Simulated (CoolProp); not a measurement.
The fluid at 445 K and 0.758 MPa is throttled through a valve to 0.214 MPa with no heat exchange. The same conditions are run with several fluids, on thermodynamics alone (safety and materials aside).

Model: reference Helmholtz-energy equation of state of each fluid (n-perfluorohexane: Gao 2022; R21: Platzer 1990; ethanol: Schroeder 2014; R11: Jacobsen 1992; isopentane: Lemmon 2006), in CoolProp. The equations of Platzer and Polt are older, rougher fits.

```
fluid              temperature change (K)  final density (kg/m³)
-----------------  ----------------------  ---------------------
n-perfluorohexane                    -5.4                   20.8
R21                                   [?]                    [?]
ethanol                               [?]                   2.80
R11                                  -7.1                   8.25
isopentane                           -5.0                   4.33
```

Task: Some entries are withheld; supply them.

Result: 
- R21, temperature change (K): -6.9
- R21, final density (kg/m³): 6.14
- ethanol, temperature change (K): -11.7
